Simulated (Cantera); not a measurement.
What does this Cantera script print?

```python
import numpy as np
import cantera as ct

gas = ct.Solution("gri30.yaml")
gas.TPX = 348, 43000, {'C2H6': 1, 'O2': 2.5, 'N2': 9.25}
flame = ct.FreeFlame(gas, width=0.072)
flame.set_refine_criteria(ratio=3, slope=0.08, curve=0.16)
flame.transport_model = "mixture-averaged"
flame.solve(loglevel=0, auto=True)
z, T = flame.grid, flame.T
thick = (T[-1] - T[0]) / np.gradient(T, z).max()
show = ['C2H6', 'O2', 'N2O', 'H2O2', 'C2H2', 'HCN']
print(f"laminar burning velocity  {flame.velocity[0] * 100:.3f} cm/s")
print(f"burnt temperature         {T[-1]:.1f} K")
print(f"thermal thickness         {thick * 1e3:.4f} mm")
print(f"grid points               {len(z)}")
z0 = z[flame.heat_release_rate.argmax()]
print(f"{'z/mm':>9s}{'T/K':>9s}{'u/(m/s)':>9s}" + "".join(f"{s:>11s}" for s in show))
rows = []
for k in (-3, -2, -1.5, -1, -0.5, -0.25, 0, 0.25, 0.5, 1, 2, 4, 8):
    zz = z0 + k * thick
    rows.append([k * thick, np.interp(zz, z, T), np.interp(zz, z, flame.velocity),
                 *(np.interp(zz, z, flame.X[gas.species_index(s)]) for s in show)])
    print(f"{rows[-1][0] * 1e3:9.3f}{rows[-1][1]:9.1f}{rows[-1][2]:9.3f}" + "".join(f"{x:11.3e}" for x in rows[-1][3:]))
```

Result:

```
laminar burning velocity  44.088 cm/s
burnt temperature         2062.6 K
thermal thickness         0.9370 mm
grid points               148
     z/mm      T/K  u/(m/s)       C2H6         O2        N2O       H2O2       C2H2        HCN
   -2.811    348.4    0.443  7.822e-02  1.955e-01  2.203e-13  1.021e-07  9.931e-08  3.972e-10
   -1.874    350.8    0.448  7.787e-02  1.945e-01  2.381e-12  8.125e-07  9.940e-07  4.303e-09
   -1.406    363.0    0.466  7.725e-02  1.924e-01  1.974e-11  4.624e-06  7.541e-06  3.575e-08
   -0.937    463.7    0.606  7.402e-02  1.824e-01  3.059e-10  3.432e-05  1.018e-04  5.450e-07
   -0.469    965.6    1.315  4.903e-02  1.329e-01  3.525e-09  8.509e-05  1.058e-03  5.874e-06
   -0.234   1382.3    1.940  1.985e-02  8.608e-02  7.811e-09  3.295e-05  2.454e-03  1.330e-05
    0.000   1739.1    2.496  1.309e-03  3.925e-02  1.201e-08  1.297e-06  3.952e-03  2.548e-05
    0.234   1911.1    2.754  8.084e-06  1.343e-02  1.202e-08  1.592e-07  2.078e-03  3.552e-05
    0.469   1965.3    2.828  6.122e-08  4.333e-03  1.004e-08  4.382e-08  5.919e-04  3.407e-05
    0.937   1989.1    2.852  8.173e-11  7.654e-04  6.778e-09  2.492e-08  4.536e-05  2.179e-05
    1.874   2001.0    2.863  8.044e-15  3.535e-04  4.638e-09  2.020e-08  5.931e-07  8.085e-06
    3.748   2014.1    2.878  1.394e-18  2.612e-04  3.529e-09  1.607e-08  2.302e-09  1.740e-06
    7.496   2030.9    2.899  3.486e-22  1.634e-04  2.896e-09  1.111e-08  7.614e-13  1.721e-07
```

Detailed kinetics in Cantera: GRI-Mech 3.0 (53 species, 325 reactions). Burning velocities carry a grid error of a few per cent, more on coarse grids.
